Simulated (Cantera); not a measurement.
An adiabatic, constant-pressure homogeneous reactor starts with CH4 : O2 : N2 = 1 : 1.43 : 5.37 (molar parts), at 1348 K and 16500 Torr.

Computed with Cantera and GRI-Mech 3.0 (53 species, 325 reactions). The pressure lies above the range GRI-Mech 3.0 was tuned for (to about 10 atm).

One state of this run: T (K) = 2785; x CH4 = 4.27e-11; x O2 = 0.000200; x HCO = 6.82e-7; x NO = 0.00100; x CH2O = 4.00e-8; x H2O2 = 1.45e-7. x: mole fraction; the columns are a selection and need not sum to one.

**Question.** Which value of t (s) does it belong to?
A) 5.85e-5
B) 0.0515
C) 3.88e-6
D) 1.51e-5

**Answer.** B, 0.0515
